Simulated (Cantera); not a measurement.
A Cantera script and its output.

```python
import numpy as np
import cantera as ct

gas = ct.Solution("gri30.yaml")
gas.TPX = 2775, 1333, {'CH4': 0.047, 'H2': 1, 'CO2': 0.016, 'H2O': 0.047}
reactor = ct.IdealGasConstPressureReactor(gas, energy="off", clone=False)
net = ct.ReactorNet([reactor])
net.rtol, net.atol = 1e-08, 1e-18
show = ['CH4', 'H2', 'CO2', 'H2O', 'CH2CO', 'H2O2']
times = np.geomspace(7e-05, 2, 9)

steps = ct.SolutionArray(gas, extra=["t"])
rows = []
print(f"{'t/s':>10s}{'T/K':>9s}{'P/Pa':>11s}" + "".join(f"{s:>11s}" for s in show))
for t in times:
    while net.time < t:
        t_next = net.step()
        steps.append(gas.state, t=t_next)
    rows.append([np.interp(t, steps.t, y) for y in (steps.T, steps.P, *steps(*show).X.T)])
    print(f"{t:10.3e}{rows[-1][0]:9.1f}{rows[-1][1]:11.4g}" + "".join(f"{x:11.3e}" for x in rows[-1][2:]))
rate = np.gradient(steps.T, steps.t)
print("integrator steps:", len(steps.t))
if steps.T.max() > steps.T[0] + 200:
    print(f"time of steepest temperature rise: {steps.t[rate.argmax()]:.4e} s")
gas.TPX = 2775, 1333, {'CH4': 0.047, 'H2': 1, 'CO2': 0.016, 'H2O': 0.047}
gas.equilibrate("TP")
print(f"equilibrium (TP): T = {gas.T:.1f} K  " + "  ".join(f"{s} {gas[s].X[0]:.3e}" for s in show))
```

Result:

```
       t/s      T/K       P/Pa        CH4         H2        CO2        H2O      CH2CO       H2O2
 7.000e-05   2775.0       1333  3.498e-02  8.916e-01  1.386e-02  4.226e-02  8.750e-09  2.123e-11
 2.524e-04   2775.0       1333  2.187e-02  8.734e-01  9.735e-03  4.456e-02  1.699e-06  5.714e-11
 9.101e-04   2775.0       1333  4.765e-03  8.630e-01  9.184e-04  4.757e-02  1.208e-05  8.197e-11
 3.282e-03   2775.0       1333  9.748e-04  8.595e-01  1.672e-04  3.652e-02  8.730e-06  5.920e-11
 1.183e-02   2775.0       1333  2.420e-04  8.507e-01  1.391e-04  1.857e-02  1.326e-06  1.741e-11
 4.266e-02   2775.0       1333  1.330e-07  8.049e-01  1.026e-04  1.170e-02  3.939e-10  1.107e-11
 1.538e-01   2775.0       1333  5.176e-12  6.789e-01  9.741e-05  1.008e-02  1.474e-15  1.964e-11
 5.547e-01   2775.0       1333  2.739e-13  5.252e-01  8.801e-05  7.767e-03  9.666e-17  2.497e-11
 2.000e+00   2775.0       1333  1.522e-13  4.917e-01  8.522e-05  7.201e-03  5.666e-17  2.520e-11
integrator steps: 2139
equilibrium (TP): T = 2775.0 K  CH4 1.551e-13  H2 4.916e-01  CO2 8.522e-05  H2O 7.200e-03  CH2CO 5.752e-17  H2O2 2.520e-11
```

Cantera simulation using GRI-Mech 3.0 (53 species, 325 reactions); the numbers are that mechanism's predictions, not measurements. Radical loss at walls, strong at low pressure, is not modelled.
